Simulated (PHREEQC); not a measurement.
Part of a PHREEQC output (ion-association model, phreeqc.dat) (species under 1e-09 mol/kgw left out):

```
Initial solution 1.

-----------------------------Solution composition------------------------------

	Elements           Molality       Moles

	Cl                3.700e-03   3.700e-03
	Na                3.700e-03   3.700e-03
	S(6)              7.100e-02   7.100e-02

----------------------------Description of solution----------------------------

                                       pH  =   1.142      Charge balance
                                       pe  =   4.000
    Specific Conductance (µS/cm,  25°C)  = 29882
                        Density (g/cm³)  =   1.00168
                               Volume (L)  =   1.00549
                        Activity of water  =   0.997
                 Ionic strength (mol/kgw)  =   1.078e-01
                       Mass of water (kg)  =   1.000e+00
                 Total alkalinity (eq/kg)  =  -1.420e-01
                       Temperature (°C)  =  25.00
                  Electrical balance (eq)  =  -9.374e-15
 Percent error, 100*(Cat-|An|)/(Cat+|An|)  =  -0.00
                               Iterations  =   9
                                  Total H  = 1.111544e+02
                                  Total O  = 5.579022e+01

----------------------------Distribution of species----------------------------

                                               Log       Log       Log    mole V
   Species          Molality    Activity  Molality  Activity     Gamma  cm³/mol

   H+              8.768e-02   7.209e-02    -1.057    -1.142    -0.085      0.00
   H2O             5.551e+01   9.972e-01     1.744    -0.001     0.000     18.07
Cl            3.700e-03
   Cl-             3.700e-03   2.816e-03    -2.432    -2.550    -0.119     18.35
Na            3.700e-03
   Na+             3.592e-03   2.805e-03    -2.445    -2.552    -0.107     -1.08
   NaSO4-          1.080e-04   8.465e-05    -3.967    -4.072    -0.106     16.42
S(6)          7.100e-02
   HSO4-           5.432e-02   4.221e-02    -1.265    -1.375    -0.110     40.55
   SO4-2           1.657e-02   6.022e-03    -1.781    -2.220    -0.440     15.63
   NaSO4-          1.080e-04   8.465e-05    -3.967    -4.072    -0.106     16.42

------------------------------Saturation indices-------------------------------

  Phase               SI** log IAP   log K(298 K,   1 atm)

  H2(g)           -10.33    -13.43   -3.10  H2
  H2O(g)           -1.50     -0.00    1.50  H2O
  Halite           -6.67     -5.10    1.57  NaCl
  O2(g)           -62.62    -65.51   -2.89  O2

**For a gas, SI = log10(fugacity). Fugacity = pressure * phi / 1 atm.
  For ideal gases, phi = 1.
```

Q: What share of the Na does its main species hold, and what mean charge does dissolved Na carry?

A: Na+ holds 97 % of the Na; over all its species the charge per Na is 0.94.

Precipitation was switched off in this run. Rows of some solids may be left out of the saturation table. The pe isn't typed and stays at its default of 4, so the indices of metals, sulfur and redox gases mean little.
